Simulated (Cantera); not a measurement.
Cantera with NASA thermochemical tables; ideal gases at 1 bar, condensed phases pure. Values are per mole of reaction as written; species without (g) are pure solids or liquids, kept so even where they would boil at 1 bar.

Between 723 and 1723 K, where is each reaction favourable under standard conditions?
- O2(g) + 2 Si2N2O → 4 NO(g) + 4 Si(g)
- 3 O2(g) + 2 Si3N4 → 6 SiO(g) + 4 N2(g)
- N2O(g) + 2 SiO(g) → 2 O(g) + Si2N2O


- O2(g) + 2 Si2N2O → 4 NO(g) + 4 Si(g): ΔG° is 3179 kJ at 723 K and 1998 kJ at 1723 K; it stays positive (K < 1). ΔH° is 3996 kJ and ΔS° 1159 J/K at 1723 K.
- 3 O2(g) + 2 Si3N4 → 6 SiO(g) + 4 N2(g): ΔG° is 26 kJ at 723 K and -1116 kJ at 1723 K; it changes sign between 723 and 823 K. ΔH° is 788 kJ and ΔS° 1105 J/K at 1723 K.
- N2O(g) + 2 SiO(g) → 2 O(g) + Si2N2O: ΔG° is -136 kJ at 723 K and 96 kJ at 1723 K; it changes sign between 1223 and 1323 K. ΔH° is -282 kJ and ΔS° -220 J/K at 1723 K.
